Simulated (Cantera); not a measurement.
Cantera with NASA thermochemical tables; ideal gases at 1 bar, condensed phases pure. Values are per mole of reaction as written; species without (g) are pure solids or liquids, kept so even where they would boil at 1 bar. ZrN: taken at fixed stoichiometry.

2 ZrN + 3 H2(g) → 2 NH3(g) + 2 Zr

| T (K) | ΔH° (kJ) | ΔS° (J/K) | ΔG° (kJ) | log10 K | condensed phases |
|---|---|---|---|---|---|
| 2125 | [?] | [?] | [?] | [?] | ZrN(s), Zr(β) |
| 2175 | [?] | [?] | [?] | [?] | ZrN(s), Zr(l) |
| 2225 | [?] | [?] | [?] | [?] | ZrN(s), Zr(l) |
| 2275 | 644.0 | -41.1 | 737.6 | -16.93 | ZrN(s), Zr(l) |
| 2325 | [?] | [?] | [?] | [?] | ZrN(s), Zr(l) |
| 2375 | 644.3 | -41.0 | 741.7 | -16.31 | ZrN(s), Zr(l) |
| 2425 | 644.4 | -41.0 | 743.7 | -16.02 | ZrN(s), Zr(l) |

Q: Fill in the missing entries.

A: 
- 2125, ΔH° (kJ): 601.7
- 2125, ΔS° (J/K): -61.1
- 2125, ΔG° (kJ): 731.4
- 2125, log10 K: -17.98
- 2175, ΔH° (kJ): 643.7
- 2175, ΔS° (J/K): -41.3
- 2175, ΔG° (kJ): 733.5
- 2175, log10 K: -17.61
- 2225, ΔH° (kJ): 643.9
- 2225, ΔS° (J/K): -41.2
- 2225, ΔG° (kJ): 735.5
- 2225, log10 K: -17.27
- 2325, ΔH° (kJ): 644.2
- 2325, ΔS° (J/K): -41.1
- 2325, ΔG° (kJ): 739.6
- 2325, log10 K: -16.62
